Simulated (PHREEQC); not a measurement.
Solution (20 °C): 0.68 mol/kgw KCl, 0.62 mol/kgw H3BO3 and 0.00012 mol/kgw H4SiO4. Closed to the air; pH follows from the charge balance.

Computed with PHREEQC (Pitzer model, pitzer.dat).

Each row changes one thing in this solution. No solid was allowed to form.

| case | pH | ionic strength (mol/kgw) | B3O3(OH)4- (mol/kgw) | B(OH)4- (mol/kgw) | B4O5(OH)4-2 (mol/kgw) | H3SiO4- (mol/kgw) | SI of Boric_acid,s (B(OH)3) | SI of SiO2(a) (SiO2) |
|---|---|---|---|---|---|---|---|---|
| as made | 3.91 | 0.680 | 0.000136 | 5.34e-6 | 1.09e-8 | 2.60e-10 | -0.21 | -1.17 |
| KCl left out | 3.96 | 9.91e-5 | 9.55e-5 | 3.65e-6 | 1.22e-9 | 1.53e-10 | -0.18 | -1.21 |
| H3BO3 from 0.62 to 0.31 mol/kgw | … | 0.680 | 4.21e-5 | 7.61e-6 | 5.40e-9 | 7.36e-10 | -0.51 | -1.18 |
| KCl from 0.68 to 3.4 mol/kgw | 3.81 | 3.40 | 9.52e-5 | … | 1.78e-8 | 3.17e-10 | -0.32 | -1.10 |
| KCl from 0.68 to 0.748 mol/kgw | … | 0.748 | 0.000136 | 5.37e-6 | 1.15e-8 | 2.64e-10 | -0.21 | -1.17 |
| diluted 10-fold with water | 5.17 | 0.0680 | 1.38e-6 | 6.78e-6 | 7.04e-11 | 2.87e-10 | -1.18 | -2.21 |

Question: Some entries are withheld; supply them.

Answer: 
- H3BO3 from 0.62 to 0.31 mol/kgw, pH: 4.38
- KCl from 0.68 to 3.4 mol/kgw, B(OH)4- (mol/kgw): 5.13e-6
- KCl from 0.68 to 0.748 mol/kgw, pH: 3.90

Complexes and solids missing from the database can't appear.
